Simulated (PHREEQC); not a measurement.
Synthetic water in mg/kgw, 25 °C, pH 2.83, pe 12: Na 21.6; K 11.8; Ca 11.8; Mg 42.1; Cl 9.1; S(6) as SO4 401; Ba 2.75; Al 4.61; Zn 0.429; Fe(3) 0.47.

Valence states are taken as typed.

The numbers come from PHREEQC with the ion-association model, wateq4f.dat.

Question: The ionic strength comes out as 0.0115 mol/kgw. What activity coefficients do NaSO4-, AlSO4+, Cl-, HSO4-, Ca+2 get?

Answer: NaSO4- 0.90, AlSO4+ 0.90, Cl- 0.90, HSO4- 0.90, Ca+2 0.65.

This is a speciation only: nothing precipitates in the calculation. The solution is supersaturated, for example in Barite, Hematite (slow to form), so a real one may precipitate; this is no full list.
